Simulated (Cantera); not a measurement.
An adiabatic, constant-volume homogeneous reactor starts with C2H4 : O2 : N2 = 1 : 2.31 : 6 (molar parts), equivalence ratio 1.3, at 1800 K and 5.00 bar. Integrator tolerance rtol = 1e-08.

Computed with Cantera and GRI-Mech 3.0 (53 species, 325 reactions). GRI-Mech 3.0 was tuned for natural gas; its chemistry of ethylene as a main component is partial and can be far from experiment. Above 3000 K some thermodynamic fits are extrapolated.

### Question
What does this change do: 0.76 parts CO2 added?

### Answer
| quantity | before | after |
|---|---|---|
| time of steepest temperature rise | 2.08 µs | 2.19 µs |
| temperature at 3.00 s | 3452 K | 3304 K |
| equilibrium temperature | 3452 K | 3304 K |
| x(C2H4) at 3.00 s | <1e-12 (gas-phase equilibrium <1e-12) | <1e-12 (gas-phase equilibrium <1e-12) |
| x(O2) at 3.00 s | 0.0141 (gas-phase equilibrium 0.0141) | 0.0187 (gas-phase equilibrium 0.0187) |
| x(CH2O) at 3.00 s | 2.99e-8 (gas-phase equilibrium 2.99e-8) | 2.11e-8 (gas-phase equilibrium 2.11e-8) |
| x(C2H2) at 3.00 s | <1e-12 (gas-phase equilibrium <1e-12) | <1e-12 (gas-phase equilibrium <1e-12) |
| x(NO) at 3.00 s | 0.0167 (gas-phase equilibrium 0.0167) | 0.0161 (gas-phase equilibrium 0.0161) |
| x(CH4) at 3.00 s | 2.92e-12 (gas-phase equilibrium 3.68e-12) | 1.07e-12 (gas-phase equilibrium 1.36e-12) |
| x(OH) at 3.00 s | 0.0356 (gas-phase equilibrium 0.0356) | 0.0317 (gas-phase equilibrium 0.0317) |

### Question
What does this change do: C2H4 1 to 2.5 parts?

### Answer
```tsv
quantity	before	after
time of steepest temperature rise	2.08 µs	1.92 µs
temperature at 3.00 s	3452 K	3049 K
equilibrium temperature	3452 K	3049 K
x(C2H4) at 3.00 s	<1e-12 (gas-phase equilibrium <1e-12)	7.01e-7 (gas-phase equilibrium 6.95e-7)
x(O2) at 3.00 s	0.0141 (gas-phase equilibrium 0.0141)	2.93e-12 (gas-phase equilibrium 3.03e-12)
x(CH2O) at 3.00 s	2.99e-8 (gas-phase equilibrium 2.99e-8)	4.25e-7 (gas-phase equilibrium 4.25e-7)
x(C2H2) at 3.00 s	<1e-12 (gas-phase equilibrium <1e-12)	0.00132 (gas-phase equilibrium 0.00131)
x(NO) at 3.00 s	0.0167 (gas-phase equilibrium 0.0167)	1.28e-7 (gas-phase equilibrium 1.32e-7)
x(CH4) at 3.00 s	2.92e-12 (gas-phase equilibrium 3.68e-12)	1.90e-5 (gas-phase equilibrium 1.93e-5)
x(OH) at 3.00 s	0.0356 (gas-phase equilibrium 0.0356)	1.10e-6 (gas-phase equilibrium 1.12e-6)
```
